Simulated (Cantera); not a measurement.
# Dilute partial oxidation

An isothermal, constant-pressure homogeneous reactor starts with C2H4 : O2 : N2 = 0.0025 : 0.0035 : 1 (molar parts), at 1500 K and 11.0 bar.

Cantera simulation using GRI-Mech 3.0 (53 species, 325 reactions); the numbers are that mechanism's predictions, not measurements. GRI-Mech 3.0 was tuned for natural gas; its chemistry of ethylene as a main component is partial and can be far from experiment.

| t (s) | x C2H4 | x O2 | x CH2O | x HO2 | x NO | x CO |
|---|---|---|---|---|---|---|
| 5.00e-6 | 0.00248 | 0.00348 | 4.39e-10 | 6.22e-10 | <1e-12 | 1.47e-9 |
| 1.35e-5 | 0.00248 | 0.00348 | 6.56e-9 | 9.85e-9 | <1e-12 | 2.45e-8 |
| 3.64e-5 | 0.00247 | 0.00347 | 1.29e-6 | 1.66e-6 | 2.90e-12 | 4.87e-6 |
| 9.81e-5 | 0.000812 | 0.00214 | 2.40e-5 | 4.76e-6 | 3.47e-7 | 0.00139 |
| 0.000265 | 0.000241 | 0.00116 | 9.07e-6 | 1.92e-6 | 5.23e-7 | 0.00243 |
| 0.000714 | 8.73e-5 | 0.000652 | 4.21e-6 | 7.99e-7 | 4.71e-7 | 0.00287 |
| 0.00193 | 3.71e-5 | 0.000356 | 2.01e-6 | 2.98e-7 | 3.65e-7 | 0.00308 |
| 0.00519 | 1.74e-5 | 0.000178 | 9.08e-7 | 9.48e-8 | 2.66e-7 | 0.00319 |
| 0.0140 | 8.16e-6 | 7.95e-5 | 3.77e-7 | 2.50e-8 | 1.97e-7 | 0.00323 |
| 0.0378 | 4.09e-6 | 2.99e-5 | 1.38e-7 | 5.47e-9 | 1.56e-7 | 0.00322 |
| 0.102 | 2.90e-6 | 7.26e-6 | 4.32e-8 | 9.17e-10 | 1.30e-7 | 0.00318 |
| 0.275 | 2.78e-6 | 4.20e-7 | 1.65e-8 | 4.82e-11 | 1.06e-7 | 0.00309 |
| 0.741 | 2.97e-6 | 2.18e-10 | 1.25e-8 | <1e-12 | 6.87e-8 | 0.00295 |
| 2.00 | 3.14e-6 | <1e-12 | 9.79e-9 | <1e-12 | 3.24e-8 | 0.00286 |
x: mole fraction; the columns are a selection and need not sum to one.

Equilibrium at this temperature and pressure: C2H4 <1e-12, O2 <1e-12, CH2O 7.52e-11, HO2 <1e-12, NO 6.49e-10, CO 0.00432 (gas phase only).
